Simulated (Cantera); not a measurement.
**Stirred combustor or abatement burner**

A perfectly stirred reactor is fed with C2H6 : O2 : N2 = 1 : 2.92 : 11 (molar parts), equivalence ratio 1.2, at 1000000 Pa; it is adiabatic with a 473 K inlet, and is followed from long to short residence time, starting on the burning branch (τ in s: 0.034, 0.013, 0.0053, 0.0021, 0.00081, 0.00032, 0.00013, 4.9e-05, 1.9e-05).

Computed with Cantera and GRI-Mech 3.0 (53 species, 325 reactions).

| τ (s) | T (K) | x C2H6 | x O2 | x CH2 | x H2O | x CO |
|---|---|---|---|---|---|---|
| 0.034 | 2313 | 1.64e-7 | 9.58e-5 | 1.72e-7 | 0.166 | 0.0520 |
| 0.013 | 2310 | 4.08e-7 | 0.000171 | 3.99e-7 | 0.165 | 0.0521 |
| 0.0053 | 2305 | 9.31e-7 | 0.000307 | 8.30e-7 | 0.165 | 0.0522 |
| 0.0021 | 2296 | 2.12e-6 | 0.000566 | 1.67e-6 | 0.164 | 0.0525 |
| 0.00081 | 2283 | 4.85e-6 | 0.00106 | 3.31e-6 | 0.163 | 0.0530 |
| 0.00032 | 2263 | 1.08e-5 | 0.00192 | 6.29e-6 | 0.162 | 0.0539 |
| 0.00013 | 2235 | 2.40e-5 | 0.00341 | 1.18e-5 | 0.160 | 0.0554 |
| 4.9e-5 | 2188 | 6.30e-5 | 0.00664 | 2.38e-5 | 0.158 | 0.0585 |
| 1.9e-5 | 2050 | 0.000306 | 0.0191 | 4.90e-5 | 0.152 | 0.0676 |
x: mole fraction; the columns are a selection and need not sum to one.
